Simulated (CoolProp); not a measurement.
A single-stage vapour-compression cycle with 1-butene: evaporating at 256.15 K (dew point), condensing at 290.15 K (bubble point), superheat 5 K, subcooling 8 K, compressor efficiency 0.6, no pressure losses. Each further row changes one setting.

The numbers come from the reference Helmholtz-energy equation of state, Lemmon 2005 in CoolProp. It is a short technical equation, of lower accuracy than the large ones.

| case | cooling COP | pressure ratio | discharge temperature (K) | refrigerating effect (kJ/kg) | volumetric capacity (kJ/m³) |
|---|---|---|---|---|---|
| as stated | 4.22 | 3.54 | 320.0 | 353 | 614 |
| evaporating temperature 261.15 K | 5.13 | 2.87 | 315.6 | 359 | [?] |
| condensing temperature 285.15 K | 5.04 | 3.00 | [?] | 364 | 634 |
| subcooling 13 K | [?] | 3.54 | 320.0 | 364 | 634 |
| superheat 15 K | 4.22 | 3.54 | [?] | 367 | 613 |
| compressor efficiency 0.5 | [?] | 3.54 | 329.8 | 353 | 614 |

Q: Some entries are withheld; supply them.

A: 
- evaporating temperature 261.15 K, volumetric capacity (kJ/m³): 760
- condensing temperature 285.15 K, discharge temperature (K): 312.3
- subcooling 13 K, cooling COP: 4.36
- superheat 15 K, discharge temperature (K): 330.6
- compressor efficiency 0.5, cooling COP: 3.52
